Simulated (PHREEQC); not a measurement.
Part of a PHREEQC output (ion-association model, wateq4f.dat) (species under 1e-09 mol/kgw left out):

```
Initial solution 1.

-----------------------------Solution composition------------------------------

	Elements           Molality       Moles

	B                 3.500e-05   3.500e-05
	S(6)              7.900e-05   7.900e-05

----------------------------Description of solution----------------------------

                                       pH  =   3.821      Charge balance
                                       pe  =   4.000
                        Activity of water  =   1.000
                 Ionic strength (mol/kgw)  =   2.285e-04
                       Mass of water (kg)  =   1.000e+00
                 Total alkalinity (eq/kg)  =  -1.580e-04
                       Temperature (°C)  =  80.00
                  Electrical balance (eq)  =   5.616e-16
 Percent error, 100*(Cat-|An|)/(Cat+|An|)  =   0.00
                               Iterations  =   8
                                  Total H  = 1.110127e+02
                                  Total O  = 5.550664e+01

----------------------------Distribution of species----------------------------

                                               Log       Log       Log    mole V
   Species          Molality    Activity  Molality  Activity     Gamma  cm³/mol

   H+              1.538e-04   1.509e-04    -3.813    -3.821    -0.008      0.00
   OH-             1.651e-09   1.619e-09    -8.782    -8.791    -0.008     (0)
   H2O             5.551e+01   1.000e+00     1.744    -0.000     0.000     18.54
B             3.500e-05
   H3BO3           3.500e-05   3.500e-05    -4.456    -4.456     0.000     (0)
S(6)          7.900e-05
   SO4-2           7.476e-05   6.918e-05    -4.126    -4.160    -0.034     (0)
   HSO4-           4.240e-06   4.158e-06    -5.373    -5.381    -0.008     (0)

------------------------------Saturation indices-------------------------------

  Phase               SI** log IAP   log K(353 K,   1 atm)

  H2(g)           -15.64    -18.99   -3.35  H2
  H2O(g)           -0.31     -0.00    0.31  H2O
  O2(g)           -36.30    -39.41   -3.11  O2

**For a gas, SI = log10(fugacity). Fugacity = pressure * phi / 1 atm.
  For ideal gases, phi = 1.
```

What share of the S does its main species hold, and what mean charge does dissolved S carry?

SO4-2 holds 95 % of the S; over all its species the charge per S is -1.95.

This is a speciation only: nothing precipitates in the calculation. Away from 25 °C the constants follow the database's enthalpies or fits; those with neither stay at their 25 °C values. Rows of some solids may be left out of the saturation table. The pe isn't typed and stays at its default of 4, so the indices of metals, sulfur and redox gases mean little. Solids whose constants lack an enthalpy keep their 25 °C log K in the table.
